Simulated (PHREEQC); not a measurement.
Part of a PHREEQC output (ion-association model, wateq4f.dat) (species under 1e-09 mol/kgw left out):

```
Initial solution 1.

-----------------------------Solution composition------------------------------

	Elements           Molality       Moles

	B                 6.200e-02   6.200e-02
	Cl                4.900e-04   4.900e-04
	Cu(2)             3.100e-02   3.100e-02
	F                 2.480e-01   2.480e-01
	Na                4.900e-04   4.900e-04
	S(6)              2.400e-02   2.400e-02

----------------------------Description of solution----------------------------

                                       pH  =   1.535      Charge balance
                                       pe  =   4.000
                        Activity of water  =   0.997
                 Ionic strength (mol/kgw)  =   1.208e-01
                       Mass of water (kg)  =   1.000e+00
                 Total alkalinity (eq/kg)  =  -2.340e-01
                       Temperature (°C)  =  25.00
                  Electrical balance (eq)  =   2.200e-13
 Percent error, 100*(Cat-|An|)/(Cat+|An|)  =   0.00
                               Iterations  =  11
                                  Total H  = 1.110790e+02
                                  Total O  = 5.561148e+01

----------------------------Distribution of species----------------------------

                                               Log       Log       Log    mole V
   Species          Molality    Activity  Molality  Activity     Gamma  cm³/mol

   H+              3.564e-02   2.914e-02    -1.448    -1.535    -0.087      0.00
   H2O             5.551e+01   9.973e-01     1.744    -0.001     0.000     18.07
B             6.200e-02
   BF4-            5.753e-02   4.188e-02    -1.240    -1.378    -0.138     (0)
   H3BO3           2.274e-03   2.339e-03    -2.643    -2.631     0.012     (0)
   BF3OH-          1.951e-03   1.420e-03    -2.710    -2.848    -0.138     (0)
   BF2(OH)2-       2.458e-04   1.789e-04    -3.610    -3.747    -0.138     (0)
   BF(OH)3-        3.168e-07   2.306e-07    -6.499    -6.637    -0.138     (0)
Cl            4.900e-04
   Cl-             4.776e-04   3.583e-04    -3.321    -3.446    -0.125     (0)
   CuCl+           1.235e-05   9.334e-06    -4.908    -5.030    -0.122     (0)
   CuCl2           1.747e-09   1.796e-09    -8.758    -8.746     0.012     (0)
Cu(2)         3.100e-02
   Cu+2            2.550e-02   9.678e-03    -1.593    -2.014    -0.421     (0)
   CuSO4           5.430e-03   5.583e-03    -2.265    -2.253     0.012     (0)
   CuF+            5.660e-05   4.363e-05    -4.247    -4.360    -0.113     (0)
   CuCl+           1.235e-05   9.334e-06    -4.908    -5.030    -0.122     (0)
   CuOH+           4.383e-09   3.312e-09    -8.358    -8.480    -0.122     (0)
   CuCl2           1.747e-09   1.796e-09    -8.758    -8.746     0.012     (0)
F             2.480e-01
   BF4-            5.753e-02   4.188e-02    -1.240    -1.378    -0.138     (0)
   HF              1.053e-02   1.083e-02    -1.978    -1.965     0.012     (0)
   BF3OH-          1.951e-03   1.420e-03    -2.710    -2.848    -0.138     (0)
   F-              3.316e-04   2.477e-04    -3.479    -3.606    -0.127     (0)
   H2F2            2.971e-04   3.055e-04    -3.527    -3.515     0.012     (0)
   BF2(OH)2-       2.458e-04   1.789e-04    -3.610    -3.747    -0.138     (0)
   CuF+            5.660e-05   4.363e-05    -4.247    -4.360    -0.113     (0)
   HF2-            1.378e-05   1.029e-05    -4.861    -4.988    -0.127     (0)
   BF(OH)3-        3.168e-07   2.306e-07    -6.499    -6.637    -0.138     (0)
   NaF             5.168e-08   5.314e-08    -7.287    -7.275     0.012     (0)
Na            4.900e-04
   Na+             4.832e-04   3.728e-04    -3.316    -3.429    -0.113     (0)
   NaSO4-          6.796e-06   5.279e-06    -5.168    -5.277    -0.110     (0)
   NaF             5.168e-08   5.314e-08    -7.287    -7.275     0.012     (0)
S(6)          2.400e-02
   HSO4-           1.048e-02   8.007e-03    -1.979    -2.097    -0.117     (0)
   SO4-2           8.078e-03   2.826e-03    -2.093    -2.549    -0.456     (0)
   CuSO4           5.430e-03   5.583e-03    -2.265    -2.253     0.012     (0)
   NaSO4-          6.796e-06   5.279e-06    -5.168    -5.277    -0.110     (0)

------------------------------Saturation indices-------------------------------

  Phase               SI** log IAP   log K(298 K,   1 atm)

  Antlerite       -10.74     -2.45    8.29  Cu3(OH)4SO4
  Atacamite       -10.21     -2.87    7.34  Cu2(OH)3Cl
  Brochantite     -16.74     -1.40   15.34  Cu4(OH)6SO4
  Chalcanthite     -1.93     -4.57   -2.64  CuSO4:5H2O
  Cu(OH)2          -7.59      1.05    8.64  Cu(OH)2
  CuF2             -8.61     -9.23   -0.62  CuF2
  CuF2:2H2O        -4.68     -9.23   -4.55  CuF2:2H2O
  CuOCuSO4        -15.04     -3.51   11.53  CuO:CuSO4
  CuSO4            -7.57     -4.56    3.01  CuSO4
  H2(g)           -11.07    -14.22   -3.15  H2
  H2O(g)           -1.51     -0.00    1.51  H2O
  Halite           -8.46     -6.87    1.58  NaCl
  Langite         -18.19     -1.40   16.79  Cu4(OH)6SO4:H2O
  Melanothallite  -12.64     -8.91    3.73  CuCl2
  Mirabilite       -8.30     -9.42   -1.11  Na2SO4:10H2O
  O2(g)           -61.05    -63.94   -2.89  O2
  Tenorite         -6.56      1.06    7.62  CuO
  Thenardite       -9.23     -9.41   -0.18  Na2SO4

**For a gas, SI = log10(fugacity). Fugacity = pressure * phi / 1 atm.
  For ideal gases, phi = 1.
```

Q: What share of the B does its main species hold, and what mean charge does dissolved B carry?

A: BF4- holds 93 % of the B; over all its species the charge per B is -0.96.

Precipitation was switched off in this run. Species that the database lacks are ignored. Real BF4- forms and hydrolyses slowly; the run takes it at equilibrium. Rows of some solids may be left out of the saturation table. The pe isn't typed and stays at its default of 4, so the indices of metals, sulfur and redox gases mean little.
